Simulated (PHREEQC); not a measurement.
Part of a PHREEQC output (ion-association model, wateq4f.dat) (species under 1e-09 mol/kgw left out):

```
Initial solution 1.

-----------------------------Solution composition------------------------------

	Elements           Molality       Moles

	P                 3.000e-03   3.000e-03
	S(6)              2.970e-03   2.970e-03
	Zn                2.970e-03   2.970e-03

----------------------------Description of solution----------------------------

                                       pH  =   2.718      Charge balance
                                       pe  =   4.000
                        Activity of water  =   1.000
                 Ionic strength (mol/kgw)  =   1.157e-02
                       Mass of water (kg)  =   1.000e+00
                 Total alkalinity (eq/kg)  =  -3.000e-03
                       Temperature (°C)  =  25.00
                  Electrical balance (eq)  =  -1.839e-13
 Percent error, 100*(Cat-|An|)/(Cat+|An|)  =  -0.00
                               Iterations  =   8
                                  Total H  = 1.110214e+02
                                  Total O  = 5.553010e+01

----------------------------Distribution of species----------------------------

                                               Log       Log       Log    mole V
   Species          Molality    Activity  Molality  Activity     Gamma  cm³/mol

   H+              2.106e-03   1.914e-03    -2.677    -2.718    -0.042      0.00
   H2O             5.551e+01   9.998e-01     1.744    -0.000     0.000     18.07
P             3.000e-03
   H2PO4-          2.395e-03   2.154e-03    -2.621    -2.667    -0.046     (0)
   H3PO4           6.052e-04   6.068e-04    -3.218    -3.217     0.001     (0)
   HPO4-2          1.073e-07   6.987e-08    -6.969    -7.156    -0.186     (0)
S(6)          2.970e-03
   SO4-2           2.140e-03   1.391e-03    -2.670    -2.857    -0.187     (0)
   ZnSO4           5.228e-04   5.242e-04    -3.282    -3.281     0.001     (0)
   HSO4-           2.887e-04   2.589e-04    -3.540    -3.587    -0.047     (0)
   Zn(SO4)2-2      9.204e-06   5.929e-06    -5.036    -5.227    -0.191     (0)
Zn            2.970e-03
   Zn+2            2.438e-03   1.607e-03    -2.613    -2.794    -0.181     (0)
   ZnSO4           5.228e-04   5.242e-04    -3.282    -3.281     0.001     (0)
   Zn(SO4)2-2      9.204e-06   5.929e-06    -5.036    -5.227    -0.191     (0)
   ZnOH+           1.028e-09   9.205e-10    -8.988    -9.036    -0.048     (0)

------------------------------Saturation indices-------------------------------

  Phase               SI** log IAP   log K(298 K,   1 atm)

  Bianchite        -3.89     -5.65   -1.76  ZnSO4:6H2O
  Goslarite        -3.69     -5.65   -1.96  ZnSO4:7H2O
  H2(g)           -13.44    -16.59   -3.15  H2
  H2O(g)           -1.51     -0.00    1.51  H2O
  O2(g)           -56.32    -59.21   -2.89  O2
  Zincite(c)       -8.50      2.64   11.14  ZnO
  Zincosite        -8.66     -5.65    3.01  ZnSO4
  Zn(OH)2-a        -9.81      2.64   12.45  Zn(OH)2
  Zn(OH)2-b        -9.11      2.64   11.75  Zn(OH)2
  Zn(OH)2-c        -9.56      2.64   12.20  Zn(OH)2
  Zn(OH)2-e        -8.86      2.64   11.50  Zn(OH)2
  Zn(OH)2-g        -9.07      2.64   11.71  Zn(OH)2
  Zn2(OH)2SO4     -10.51     -3.01    7.50  Zn2(OH)2SO4
  Zn3(PO4)2:4w     -9.91    -41.95  -32.04  Zn3(PO4)2:4H2O
  Zn3O(SO4)2      -27.68     -8.66   19.02  ZnO:2ZnSO4
  Zn4(OH)6SO4     -26.12      2.28   28.40  Zn4(OH)6SO4
  ZnMetal         -36.55    -10.79   25.76  Zn
  ZnO(a)           -8.67      2.64   11.31  ZnO
  ZnSO4:H2O        -5.08     -5.65   -0.57  ZnSO4:H2O

**For a gas, SI = log10(fugacity). Fugacity = pressure * phi / 1 atm.
  For ideal gases, phi = 1.
```

### Question
What share of the S does its main species hold, and what mean charge does dissolved S carry?

### Answer
SO4-2 holds 72 % of the S; over all its species the charge per S is -1.54.

Precipitation was switched off in this run. H3PO4, which wateq4f.dat lacks, is added to it with the constant of phreeqc.dat. The database has no phosphate complexes of Zn. Rows of some solids may be left out of the saturation table. The pe isn't typed and stays at its default of 4, so the indices of metals, sulfur and redox gases mean little.
